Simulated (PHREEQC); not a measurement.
Part of a PHREEQC output (ion-association model, phreeqc.dat) (species under 1e-09 mol/kgw left out):

```
Initial solution 1.

-----------------------------Solution composition------------------------------

	Elements           Molality       Moles

	C(4)              7.400e-04   7.400e-04
	Cl                1.000e-02   1.000e-02
	Li                1.000e-02   1.000e-02
	Na                4.548e-02   4.548e-02
	S(6)              4.400e-02   4.400e-02

----------------------------Description of solution----------------------------

                                       pH  =   1.724      Charge balance
                                       pe  =   4.000
    Specific Conductance (µS/cm,  30°C)  = 14247
                        Density (g/cm³)  =   1.00443
                               Volume (L)  =   1.00133
                        Activity of water  =   0.998
                 Ionic strength (mol/kgw)  =   9.823e-02
                       Mass of water (kg)  =   1.000e+00
                 Total alkalinity (eq/kg)  =  -4.252e-02
                       Total CO2 (mol/kg)  =   7.400e-04
                       Temperature (°C)  =  30.00
                           Pressure (atm)  = 100.00
                  Electrical balance (eq)  =   3.576e-14
 Percent error, 100*(Cat-|An|)/(Cat+|An|)  =   0.00
                               Iterations  =   9
                                  Total H  = 1.110550e+02
                                  Total O  = 5.568370e+01

----------------------------Distribution of species----------------------------

                                               Log       Log       Log    mole V
   Species          Molality    Activity  Molality  Activity     Gamma  cm³/mol

   H+              2.286e-02   1.888e-02    -1.641    -1.724    -0.083      0.00
   H2O             5.551e+01   9.978e-01     1.744    -0.001     0.000     18.02
C(4)          7.400e-04
   CO2             7.399e-04   7.569e-04    -3.131    -3.121     0.010     34.62
   HCO3-           2.653e-08   2.093e-08    -7.576    -7.679    -0.103     25.59
   (CO2)2          1.207e-08   1.234e-08    -7.918    -7.909     0.010     69.23
Cl            1.000e-02
   Cl-             1.000e-02   7.672e-03    -2.000    -2.115    -0.115     18.50
Li            1.000e-02
   Li+             9.626e-03   7.662e-03    -2.017    -2.116    -0.099     -1.02
   LiSO4-          3.741e-04   2.932e-04    -3.427    -3.533    -0.106     (0)
Na            4.548e-02
   Na+             4.363e-02   3.427e-02    -1.360    -1.465    -0.105     -0.55
   NaSO4-          1.855e-03   1.463e-03    -2.732    -2.835    -0.103     15.50
S(6)          4.400e-02
   SO4-2           2.211e-02   8.267e-03    -1.655    -2.083    -0.427     15.76
   HSO4-           1.966e-02   1.536e-02    -1.706    -1.814    -0.107     40.61
   NaSO4-          1.855e-03   1.463e-03    -2.732    -2.835    -0.103     15.50
   LiSO4-          3.741e-04   2.932e-04    -3.427    -3.533    -0.106     (0)

------------------------------Saturation indices-------------------------------

  Phase               SI** log IAP   log K(303 K, 100 atm)

  CO2(g)           -1.54     -3.12   -1.58  CO2
  H2(g)           -11.51    -14.67   -3.16  H2
  H2O(g)           -1.35     -0.00    1.35  H2O
  Halite           -5.17     -3.58    1.59  NaCl
  O2(g)           -58.57    -61.55   -2.98  O2

**For a gas, SI = log10(fugacity). Fugacity = pressure * phi / 1 atm.
  For ideal gases, phi = 1.
```

What share of the S does its main species hold, and what mean charge does dissolved S carry?

SO4-2 holds 50 % of the S; over all its species the charge per S is -1.50.

This is a speciation only: nothing precipitates in the calculation. Under pressure, the constants of complexes without a molar volume in the database are unreliable. Rows of some solids may be left out of the saturation table. The pe isn't typed and stays at its default of 4, so the indices of metals, sulfur and redox gases mean little. Solids without a molar volume get a wrong pressure term in the table.
